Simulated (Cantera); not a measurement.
**Reactions in the system C-H-K-O**

Standard-state values (1 bar) from the NASA 1993 polynomials, evaluated with Cantera. Values are per mole of reaction as written; species without (g) are pure solids or liquids, kept so even where they would boil at 1 bar.

4 KOH + 8 CO(g) ⇌ 4 K + C2H4(g) + 6 CO2(g)

| T (K) | ΔH° (kJ) | ΔS° (J/K) | ΔG° (kJ) | log10 K | condensed phases |
|---|---|---|---|---|---|
| 300 | 274.4 | -136.8 | 315.4 | -54.92 | KOH(s), K(s) |
| 423 | 271.7 | -142.7 | 332.1 | -41.01 | KOH(s), K(l) |
| 523 | 235.9 | -213.9 | 347.8 | -34.74 | KOH(s), K(l) |
| 623 | 227.3 | -229.1 | 370.0 | -31.02 | KOH(s), K(l) |
| 723 | 184.9 | -291.7 | 395.7 | -28.59 | KOH(l), K(l) |
| 823 | 177.0 | -301.8 | 425.4 | -27.00 | KOH(l), K(l) |
| 923 | 170.1 | -309.7 | 456.0 | -25.81 | KOH(l), K(l) |
| 1023 | 164.3 | -315.7 | 487.3 | -24.88 | KOH(l), K(l) |
| 1123 | 159.5 | -320.2 | 519.1 | -24.15 | KOH(l), K(l) |
| 1223 | 155.7 | -323.5 | 551.3 | -23.55 | KOH(l), K(l) |
| 1323 | 152.9 | -325.7 | 583.8 | -23.05 | KOH(l), K(l) |
